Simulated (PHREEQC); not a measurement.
PHREEQC input (ion-association model, wateq4f.dat):

```
SOLUTION 1
  temp 5
  units mol/kgw
  pH 7 charge
  Se(4) 0.016
  S(6) 0.24
END
```

Output (species under 1e-08 mol/kgw left out):

```
Initial solution 1.

-----------------------------Solution composition------------------------------

	Elements           Molality       Moles

	S(6)              2.400e-01   2.400e-01
	Se(4)             1.600e-02   1.600e-02

----------------------------Description of solution----------------------------

                                       pH  =   0.659      Charge balance
                                       pe  =   4.000
                        Activity of water  =   0.991
                 Ionic strength (mol/kgw)  =   3.179e-01
                       Mass of water (kg)  =   1.000e+00
                 Total alkalinity (eq/kg)  =  -5.120e-01
                       Temperature (°C)  =   5.00
                  Electrical balance (eq)  =  -9.333e-14
 Percent error, 100*(Cat-|An|)/(Cat+|An|)  =  -0.00
                               Iterations  =  10
                                  Total H  = 1.115244e+02
                                  Total O  = 5.651422e+01

----------------------------Distribution of species----------------------------

                                               Log       Log       Log    mole V
   Species          Molality    Activity  Molality  Activity     Gamma  cm³/mol

   H+              2.790e-01   2.190e-01    -0.554    -0.659    -0.105      0.00
   H2O             5.551e+01   9.909e-01     1.744    -0.004     0.000     18.02
S(6)          2.400e-01
   HSO4-           2.012e-01   1.416e-01    -0.696    -0.849    -0.153     (0)
   SO4-2           3.883e-02   9.889e-03    -1.411    -2.005    -0.594     (0)
Se(4)         1.600e-02
   H2SeO3          1.581e-02   1.701e-02    -1.801    -1.769     0.032     (0)
   HSeO3-          1.868e-04   1.381e-04    -3.729    -3.860    -0.131     (0)

------------------------------Saturation indices-------------------------------

  Phase               SI** log IAP   log K(278 K,   1 atm)

  H2(g)            -9.32    -12.38   -3.06  H2
  H2O(g)           -2.07     -0.00    2.06  H2O
  O2(g)           -71.84    -74.55   -2.71  O2
  SeO2             -4.64    -13.02   -8.38  SeO2

**For a gas, SI = log10(fugacity). Fugacity = pressure * phi / 1 atm.
  For ideal gases, phi = 1.
```

Precipitation was switched off in this run. At this temperature some constants are extrapolated from 25 °C, and those without enthalpy data are left unchanged. Rows of some solids may be left out of the saturation table. The pe isn't typed and stays at its default of 4, so the indices of metals, sulfur and redox gases mean little. Solids whose constants lack an enthalpy keep their 25 °C log K in the table.
